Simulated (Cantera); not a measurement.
**Adiabatic ignition**

An adiabatic, constant-volume homogeneous reactor starts with CH₄ : O₂ : N₂ = 1 : 1.25 : 4.7 (molar parts), at 1475 K and 100000 Pa.

Cantera simulation using GRI-Mech 3.0 (53 species, 325 reactions); the numbers are that mechanism's predictions, not measurements.

```csv
t (s),T (K),P (bar),x CH₄,x O₂,x NO,x CH₃,x CO,x H₂O₂,x CH₂O
2.00e-6,1475,1.000,0.144,0.180,<1e-12,2.80e-7,<1e-12,1.16e-9,1.26e-9
7.29e-6,1475,1.000,0.144,0.180,<1e-12,1.10e-6,1.28e-11,1.22e-8,1.91e-8
2.65e-5,1475,1.000,0.144,0.180,<1e-12,4.63e-6,6.28e-10,8.19e-8,3.01e-7
9.67e-5,1475,1.000,0.144,0.180,<1e-12,2.49e-5,5.25e-8,2.64e-7,6.09e-6
0.000352,1476,1.00,0.144,0.180,<1e-12,0.000129,8.34e-6,3.68e-7,0.000129
0.00128,1503,1.02,0.138,0.176,4.16e-12,0.000442,0.00124,3.17e-6,0.00176
0.00468,2880,2.21,1.93e-12,0.00111,0.00261,7.67e-12,0.103,1.06e-7,8.16e-9
0.0170,2880,2.21,1.93e-12,0.00111,0.00261,7.67e-12,0.103,1.06e-7,8.16e-9
0.0620,2880,2.21,1.93e-12,0.00111,0.00261,7.67e-12,0.103,1.06e-7,8.16e-9
0.226,2880,2.21,1.93e-12,0.00111,0.00261,7.67e-12,0.103,1.06e-7,8.16e-9
0.823,2880,2.21,1.93e-12,0.00111,0.00261,7.67e-12,0.103,1.06e-7,8.16e-9
3.00,2880,2.21,1.93e-12,0.00111,0.00261,7.67e-12,0.103,1.06e-7,8.16e-9
```
x: mole fraction; the columns are a selection and need not sum to one.

time of steepest temperature rise: 1.75 ms
temperature at 3.00 s: 2880 K
equilibrium temperature: 2880 K
x(CH₄) at 3.00 s: 1.93e-12 (gas-phase equilibrium 2.25e-12)
x(O₂) at 3.00 s: 0.00111 (gas-phase equilibrium 0.00111)
x(NO) at 3.00 s: 0.00261 (gas-phase equilibrium 0.00261)
